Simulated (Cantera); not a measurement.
A perfectly stirred reactor is fed with 2.68 % C2H4, 1.53 % O2, 95.8 % N2, at 1.00 bar; it is held at 1200 K, and followed from long to short residence time.

Model: GRI-Mech 3.0 (53 species, 325 reactions), integrated in Cantera. GRI-Mech 3.0 was tuned for natural gas; its chemistry of ethylene as a main component is partial and can be far from experiment. GRI-Mech 3.0 stops at C3 and has no aromatics, soot or wall deposition, so with more carbon than oxygen in the feed, carbon stays in small species such as C2H2 where larger ones or solid carbon would form.

x: mole fraction; the columns are a selection and need not sum to one.

```
τ (s)     x C2H4      x O2   x H2O2  x CH3     x H2      x O
-------  -------  --------  -------  -----  -------  -------
3.5      0.00368  0.000255  2.77e-9      …   0.0216  1.56e-9
1.3      0.00447  0.000400  5.95e-9      …   0.0206  3.99e-9
0.48     0.00564  0.000621  1.29e-8      …   0.0192  1.02e-8
0.18     0.00725  0.000952  2.89e-8      …   0.0175  2.52e-8
0.066    0.00931   0.00148  7.35e-8      …   0.0154  6.24e-8
0.024     0.0116   0.00231  2.17e-7      …   0.0130  1.49e-7
0.0090    0.0139   0.00350  6.69e-7      …   0.0105  3.28e-7
0.0033    0.0162   0.00512  1.97e-6      …  0.00805  6.90e-7
0.0012    0.0184   0.00710  4.79e-6      …  0.00576  1.37e-6
0.00046   0.0206   0.00926  8.42e-6      …  0.00382  2.44e-6
```

Task: Some entries are withheld; supply them.

Result: 
- 3.5, x CH3: 5.05e-6
- 1.3, x CH3: 7.94e-6
- 0.48, x CH3: 1.25e-5
- 0.18, x CH3: 1.93e-5
- 0.066, x CH3: 2.98e-5
- 0.024, x CH3: 4.52e-5
- 0.0090, x CH3: 6.57e-5
- 0.0033, x CH3: 9.21e-5
- 0.0012, x CH3: 0.000122
- 0.00046, x CH3: 0.000149
